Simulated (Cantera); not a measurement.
Premixed flame

A freely propagating, adiabatic, planar premixed flame of C₂H₄ : O₂ : N₂ = 1 : 4.55 : 17.1 (molar parts), unburnt at 525 K and 218 Torr; mixture-averaged transport, grid criteria slope 0.08 and curve 0.16, no radiation.

Model: GRI-Mech 3.0 (53 species, 325 reactions), integrated in Cantera. GRI-Mech 3.0 was tuned for natural gas; its chemistry of ethylene as a main component is partial and can be far from experiment. Burning velocities carry a grid error of a few per cent, more on coarse grids.

| z (mm) | T (K) | u (m/s) | x C₂H₄ | x O₂ | x O | x H₂ | x CH₃ | x H |
|---|---|---|---|---|---|---|---|---|
| -2.86 | 525 | 1.60 | 0.0441 | 0.201 | <1e-8 | 0.000140 | <1e-8 | <1e-8 |
| -1.91 | 525 | 1.60 | 0.0441 | 0.201 | <1e-8 | 0.000526 | 2.54e-8 | <1e-8 |
| -1.43 | 527 | 1.61 | 0.0441 | 0.201 | <1e-8 | 0.00114 | 1.42e-7 | <1e-8 |
| -0.954 | 538 | 1.64 | 0.0438 | 0.200 | 3.36e-8 | 0.00251 | 9.29e-7 | 5.47e-8 |
| -0.477 | 726 | 2.24 | 0.0381 | 0.185 | 6.78e-6 | 0.00592 | 9.07e-5 | 5.40e-5 |
| -0.238 | 1063 | 3.32 | 0.0242 | 0.156 | 0.000122 | 0.00827 | 0.000412 | 0.000724 |
| 0 | 1413 | 4.46 | 0.00723 | 0.121 | 0.00117 | 0.00916 | 0.000477 | 0.00265 |
| 0.238 | 1583 | 5.02 | 0.000690 | 0.0987 | 0.00457 | 0.00729 | 0.000107 | 0.00489 |
| 0.477 | 1627 | 5.15 | 2.50e-5 | 0.0888 | 0.00799 | 0.00538 | 7.31e-6 | 0.00664 |
| 0.954 | 1667 | 5.26 | 3.51e-8 | 0.0809 | 0.0105 | 0.00459 | 4.36e-8 | 0.00848 |
| 1.91 | 1724 | 5.40 | <1e-8 | 0.0753 | 0.0110 | 0.00482 | <1e-8 | 0.00894 |
| 3.82 | 1795 | 5.59 | <1e-8 | 0.0725 | 0.00970 | 0.00445 | <1e-8 | 0.00709 |
| 7.63 | 1875 | 5.81 | <1e-8 | 0.0712 | 0.00722 | 0.00347 | <1e-8 | 0.00434 |
x: mole fraction of selected species; z is measured from the peak of heat release.

```yaml
laminar_burning_velocity: 160 cm/s
thermal_thickness: 0.954 mm
peak x(O): 0.0111
peak x(H₂): 0.00922
peak x(CH₃): 0.000532
peak x(H): 0.00904
```
